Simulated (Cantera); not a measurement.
## Adiabatic ignition

An adiabatic, constant-volume homogeneous reactor starts with C2H4 : O2 : N2 = 1 : 4.29 : 32.6 (molar parts), equivalence ratio 0.70, at 1198 K and 7.20 bar.

Cantera simulation using GRI-Mech 3.0 (53 species, 325 reactions); the numbers are that mechanism's predictions, not measurements. GRI-Mech 3.0 was tuned for natural gas; its chemistry of ethylene as a main component is partial and can be far from experiment.

| t (s) | T (K) | P (bar) | x C2H4 | x O2 | x CH2 | x CH2CO | x H2 |
|---|---|---|---|---|---|---|---|
| 2.00e-6 | 1198 | 7.20 | 0.0264 | 0.113 | <1e-12 | <1e-12 | 9.97e-10 |
| 5.52e-6 | 1198 | 7.20 | 0.0264 | 0.113 | <1e-12 | 2.39e-12 | 2.75e-9 |
| 1.53e-5 | 1198 | 7.20 | 0.0264 | 0.113 | <1e-12 | 8.80e-12 | 7.60e-9 |
| 4.21e-5 | 1198 | 7.20 | 0.0264 | 0.113 | <1e-12 | 3.33e-11 | 2.10e-8 |
| 0.000116 | 1198 | 7.20 | 0.0264 | 0.113 | <1e-12 | 1.67e-10 | 5.80e-8 |
| 0.000321 | 1198 | 7.20 | 0.0264 | 0.113 | <1e-12 | 1.69e-9 | 1.61e-7 |
| 0.000887 | 1198 | 7.20 | 0.0264 | 0.113 | <1e-12 | 1.91e-7 | 4.89e-7 |
| 0.00245 | 2365 | 14.2 | <1e-12 | 0.0337 | <1e-12 | <1e-12 | 0.000223 |
| 0.00676 | 2360 | 14.2 | <1e-12 | 0.0327 | <1e-12 | <1e-12 | 0.000220 |
| 0.0187 | 2353 | 14.2 | <1e-12 | 0.0314 | <1e-12 | <1e-12 | 0.000216 |
| 0.0516 | 2349 | 14.1 | <1e-12 | 0.0307 | <1e-12 | <1e-12 | 0.000215 |
| 0.142 | 2349 | 14.1 | <1e-12 | 0.0306 | <1e-12 | <1e-12 | 0.000215 |
| 0.393 | 2349 | 14.1 | <1e-12 | 0.0306 | <1e-12 | <1e-12 | 0.000215 |
| 1.09 | 2349 | 14.1 | <1e-12 | 0.0306 | <1e-12 | <1e-12 | 0.000215 |
| 3.00 | 2349 | 14.1 | <1e-12 | 0.0306 | <1e-12 | <1e-12 | 0.000215 |
x: mole fraction; the columns are a selection and need not sum to one.

```yaml
time_of_steepest_temperature_rise: 1.22 ms
temperature at 3.00 s: 2349 K
equilibrium_temperature: 2349 K
x(C2H4) at 3.00 s: <1e-12 (gas-phase equilibrium <1e-12)
x(O2) at 3.00 s: 0.0306 (gas-phase equilibrium 0.0306)
x(CH2) at 3.00 s: <1e-12 (gas-phase equilibrium <1e-12)
```
